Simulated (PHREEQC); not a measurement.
Predominance of Mn at 25 °C: total Mn 1e-05 mol/kgw, in an inert sodium salt; pH is set by adding NaOH or an inert acid, and the ionic strength runs from 0.10 to 0.24 mol/kgw over the map. No CO2 enters from the air. The second axis is pe, inside the stability field of water, with full redox equilibrium. Only these solids could form: Pyrochroite, Pyrolusite, Manganite, Hausmannite, Bixbyite.  Each point names the form that holds most of the Mn.

Computed with PHREEQC (ion-association model, wateq4f.dat).

Q: Which form predominates at each of these points? (1) pH 13, pe -1 (Eh -0.06 V); (2) pH 2, pe 5 (Eh 0.30 V); (3) pH 11, pe 7 (Eh 0.41 V); (4) pH 12, pe -9 (Eh -0.53 V); (5) pH 12, pe -1 (Eh -0.06 V); (6) pH 12, pe -6 (Eh -0.35 V).

A: (1) Hausmannite (solid); (2) Mn+2; (3) Pyrolusite (solid); (4) Pyrochroite (solid); (5) Hausmannite (solid); (6) Pyrochroite (solid).

Phases and species missing from the database can't appear, and slow reactions may keep a real system off this map.
